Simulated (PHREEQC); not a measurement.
PHREEQC input (Pitzer model, pitzer.dat):

```
SOLUTION 1
  temp 25
  units mol/kgw
  pH 7 charge
  Cl 0.0054
  Sr 0.0027
  C(4) 0.0041
  S(6) 0.00033
  Mg 0.00033
END
```

Output:

```
Initial solution 1.

-----------------------------Solution composition------------------------------

	Elements           Molality       Moles

	C(4)              4.100e-03   4.100e-03
	Cl                5.400e-03   5.400e-03
	Mg                3.300e-04   3.300e-04
	S(6)              3.300e-04   3.300e-04
	Sr                2.700e-03   2.700e-03

----------------------------Description of solution----------------------------

                                       pH  =   4.369      Charge balance
                                       pe  =   4.000
    Specific Conductance (µS/cm,  25°C)  = 758
                        Density (g/cm³)  =   0.99750
                               Volume (L)  =   1.00315
                        Activity of water  =   1.000
                 Ionic strength (mol/kgw)  =   9.466e-03
                       Mass of water (kg)  =   1.000e+00
                 Total alkalinity (eq/kg)  =   7.112e-16
                       Total CO2 (mol/kg)  =   4.100e-03
                       Temperature (°C)  =  25.00
                  Electrical balance (eq)  =  -3.817e-12
 Percent error, 100*(Cat-|An|)/(Cat+|An|)  =  -0.00
                               Iterations  =  12
                         Gamma iterations  =   3
                      Osmotic coefficient  =   0.95201
                         Density of water  =   0.99704
                                  Total H  = 1.110125e+02
                                  Total O  = 5.551578e+01

----------------------------Distribution of species----------------------------

                                                    MacInnes  MacInnes
                                MacInnes       Log       Log       Log    mole V
   Species          Molality    Activity  Molality  Activity     Gamma  cm³/mol

   H+              4.733e-05   4.280e-05    -4.325    -4.369    -0.044      0.00
   OH-             2.647e-10   2.364e-10    -9.577    -9.626    -0.049     -4.04
   H2O             5.551e+01   9.998e-01     1.744    -0.000     0.000     18.07
C(4)          4.100e-03
   CO2             4.052e-03   4.052e-03    -2.392    -2.392     0.000     34.43
   HCO3-           4.817e-05   4.312e-05    -4.317    -4.365    -0.048     24.82
   CO3-2           7.204e-11   4.612e-11   -10.142   -10.336    -0.194     -3.50
   MgCO3           8.683e-12   8.683e-12   -11.061   -11.061     0.000    -17.09
Cl            5.400e-03
   Cl-             5.400e-03   4.878e-03    -2.268    -2.312    -0.044     18.14
Mg            3.300e-04
   Mg+2            3.300e-04   2.222e-04    -3.481    -3.653    -0.172    -21.62
   MgOH+           8.821e-12   8.056e-12   -11.055   -11.094    -0.039     (0)
   MgCO3           8.683e-12   8.683e-12   -11.061   -11.061     0.000    -17.09
S(6)          3.300e-04
   SO4-2           3.292e-04   1.851e-04    -3.483    -3.733    -0.250     14.70
   HSO4-           8.433e-07   7.546e-07    -6.074    -6.122    -0.048     40.34
Sr            2.700e-03
   Sr+2            2.700e-03   1.801e-03    -2.569    -2.744    -0.176    -17.59

------------------------------Saturation indices-------------------------------

  Phase               SI** log IAP   log K(298 K,   1 atm)

  Bischofite      -12.87     -8.28    4.59  MgCl2:6H2O
  Brucite         -12.03    -22.91  -10.88  Mg(OH)2
  Celestite         0.18     -6.48   -6.66  SrSO4
  CO2(g)           -0.92     -2.39   -1.47  CO2
  Epsomite         -5.54     -7.39   -1.85  MgSO4:7H2O
  H2O(g)           -1.50     -0.00    1.50  H2O
  Hexahydrite      -5.82     -7.39   -1.57  MgSO4:6H2O
  Kieserite        -7.12     -7.39   -0.27  MgSO4:H2O
  Leonhardite      -6.50     -7.39   -0.89  MgSO4:4H2O
  Magnesite        -6.16    -13.99   -7.83  MgCO3
  MgCl2_2H2O      -22.83     -8.28   14.56  MgCl2:2H2O
  MgCl2_4H2O      -15.26     -8.28    6.98  MgCl2:4H2O
  Pentahydrite     -6.10     -7.39   -1.28  MgSO4:5H2O

**For a gas, SI = log10(fugacity). Fugacity = pressure * phi / 1 atm.
  For ideal gases, phi = 1.
```

This is a speciation only: nothing precipitates in the calculation. Saturation is exceeded, for instance for Celestite; the values hold only as long as no solid forms. Rows of some solids may be left out of the saturation table. The pe isn't typed and stays at its default of 4, so the indices of metals, sulfur and redox gases mean little.
